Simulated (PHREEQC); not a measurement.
PHREEQC input (ion-association model, phreeqc.dat):

```
SOLUTION 1
  temp 55
  units mg/L
  pH 2.05
  pe 9.4
  Na 568
  K 118
  Ca 444
  Mg 151
  Cl 845
  S(6) 2920 as SO4
  Fe(3) 94.4
  F 4.23
END
```

Output (species under 1e-08 mol/kgw left out):

```
Initial solution 1.

-----------------------------Solution composition------------------------------

	Elements           Molality       Moles

	Ca                1.114e-02   1.114e-02
	Cl                2.396e-02   2.396e-02
	F                 2.238e-04   2.238e-04
	Fe(3)             1.699e-03   1.699e-03
	K                 3.033e-03   3.033e-03
	Mg                6.243e-03   6.243e-03
	Na                2.483e-02   2.483e-02
	S(6)              3.055e-02   3.055e-02

----------------------------Description of solution----------------------------

                                       pH  =   2.050
                                       pe  =   9.400
    Specific Conductance (µS/cm,  55°C)  = 15112
                        Density (g/cm³)  =   0.98988
                               Volume (L)  =   1.01547
                        Activity of water  =   0.998
                 Ionic strength (mol/kgw)  =   8.452e-02
                       Mass of water (kg)  =   1.000e+00
                 Total alkalinity (eq/kg)  =  -2.483e-02
                       Temperature (°C)  =  55.00
                  Electrical balance (eq)  =   3.868e-03
 Percent error, 100*(Cat-|An|)/(Cat+|An|)  =   3.18
                               Iterations  =   9
                                  Total H  = 1.110341e+02
                                  Total O  = 5.562854e+01

----------------------------Distribution of species----------------------------

                                               Log       Log       Log    mole V
   Species          Molality    Activity  Molality  Activity     Gamma  cm³/mol

   H+              1.081e-02   8.913e-03    -1.966    -2.050    -0.084      0.00
   H2O             5.551e+01   9.982e-01     1.744    -0.001     0.000     18.28
Ca            1.114e-02
   Ca+2            7.839e-03   3.056e-03    -2.106    -2.515    -0.409    -17.42
   CaSO4           2.920e-03   2.978e-03    -2.535    -2.526     0.008      8.29
   CaHSO4+         3.761e-04   2.933e-04    -3.425    -3.533    -0.108     (0)
Cl            2.396e-02
   Cl-             2.392e-02   1.837e-02    -1.621    -1.736    -0.115     18.47
   FeCl+2          3.523e-05   1.330e-05    -4.453    -4.876    -0.423     (0)
   FeCl2+          5.867e-07   4.599e-07    -6.232    -6.337    -0.106     (0)
F             2.238e-04
   FeF+2           1.485e-04   5.607e-05    -3.828    -4.251    -0.423     (0)
   HF              5.354e-05   5.459e-05    -4.271    -4.263     0.008     13.45
   FeF2+           9.089e-06   7.125e-06    -5.041    -5.147    -0.106     (0)
   F-              3.024e-06   2.308e-06    -5.519    -5.637    -0.117     -1.32
   MgF+            4.417e-07   3.434e-07    -6.355    -6.464    -0.109    -10.69
   FeF3            2.804e-08   2.859e-08    -7.552    -7.544     0.008     (0)
   NaF             2.472e-08   2.520e-08    -7.607    -7.599     0.008      8.06
Fe(3)         1.699e-03
   FeSO4+          1.154e-03   9.046e-04    -2.938    -3.044    -0.106     (0)
   FeF+2           1.485e-04   5.607e-05    -3.828    -4.251    -0.423     (0)
   Fe(SO4)2-       1.260e-04   9.830e-05    -3.899    -4.007    -0.108     (0)
   FeOH+2          9.631e-05   3.636e-05    -4.016    -4.439    -0.423     (0)
   FeHSO4+2        6.585e-05   2.436e-05    -4.181    -4.613    -0.432     (0)
   Fe+3            5.744e-05   1.010e-05    -4.241    -4.995    -0.755     (0)
   FeCl+2          3.523e-05   1.330e-05    -4.453    -4.876    -0.423     (0)
   FeF2+           9.089e-06   7.125e-06    -5.041    -5.147    -0.106     (0)
   Fe(OH)2+        4.808e-06   3.792e-06    -5.318    -5.421    -0.103     (0)
   Fe2(OH)2+4      6.160e-07   1.154e-08    -6.210    -7.938    -1.727     (0)
   FeCl2+          5.867e-07   4.599e-07    -6.232    -6.337    -0.106     (0)
   FeF3            2.804e-08   2.859e-08    -7.552    -7.544     0.008     (0)
K             3.033e-03
   K+              2.892e-03   2.214e-03    -2.539    -2.655    -0.116      9.91
   KSO4-           1.417e-04   1.118e-04    -3.849    -3.952    -0.103     34.63
Mg            6.243e-03
   Mg+2            3.395e-03   1.374e-03    -2.469    -2.862    -0.393    -22.15
   MgSO4           2.848e-03   2.903e-03    -2.546    -2.537     0.008      6.63
   MgF+            4.417e-07   3.434e-07    -6.355    -6.464    -0.109    -10.69
Na            2.483e-02
   Na+             2.419e-02   1.897e-02    -1.616    -1.722    -0.106     -0.06
   NaSO4-          6.399e-04   5.048e-04    -3.194    -3.297    -0.103     14.47
   NaF             2.472e-08   2.520e-08    -7.607    -7.599     0.008      8.06
S(6)          3.055e-02
   SO4-2           1.192e-02   4.466e-03    -1.924    -2.350    -0.426     17.37
   HSO4-           1.024e-02   7.983e-03    -1.990    -2.098    -0.108     41.65
   CaSO4           2.920e-03   2.978e-03    -2.535    -2.526     0.008      8.29
   MgSO4           2.848e-03   2.903e-03    -2.546    -2.537     0.008      6.63
   FeSO4+          1.154e-03   9.046e-04    -2.938    -3.044    -0.106     (0)
   NaSO4-          6.399e-04   5.048e-04    -3.194    -3.297    -0.103     14.47
   CaHSO4+         3.761e-04   2.933e-04    -3.425    -3.533    -0.108     (0)
   KSO4-           1.417e-04   1.118e-04    -3.849    -3.952    -0.103     34.63
   Fe(SO4)2-       1.260e-04   9.830e-05    -3.899    -4.007    -0.108     (0)
   FeHSO4+2        6.585e-05   2.436e-05    -4.181    -4.613    -0.432     (0)

------------------------------Saturation indices-------------------------------

  Phase               SI** log IAP   log K(328 K,   1 atm)

  Fe(OH)3(a)       -3.74      1.15    4.89  Fe(OH)3
  Fluorite         -3.45    -13.79  -10.33  CaF2
  Goethite          3.12      1.15   -1.97  FeOOH
  Gypsum           -0.23     -4.87   -4.64  CaSO4:2H2O
  H2(g)           -23.03    -26.17   -3.14  H2
  H2O(g)           -0.81     -0.00    0.81  H2O
  Halite           -5.05     -3.46    1.59  NaCl
  Hematite          8.38      2.31   -6.07  Fe2O3
  Jarosite-K        1.26    -10.05  -11.31  KFe3(SO4)2(OH)6
  O2(g)           -28.20    -31.25   -3.05  O2
  Sylvite          -5.43     -4.39    1.04  KCl

**For a gas, SI = log10(fugacity). Fugacity = pressure * phi / 1 atm.
  For ideal gases, phi = 1.
```

Precipitation was switched off in this run. The solution is supersaturated, for example in Jarosite-K, Hematite (slow to form), so a real one may precipitate; this is no full list. Species that the database lacks are ignored. Away from 25 °C the constants follow the database's enthalpies or fits; those with neither stay at their 25 °C values. Fluoro complexes past AlF4- and FeF3 are missing from the database. Rows of some solids may be left out of the saturation table. The printed conductance leaves out ions that have no diffusion coefficient in the database. Solids whose constants lack an enthalpy keep their 25 °C log K in the table.
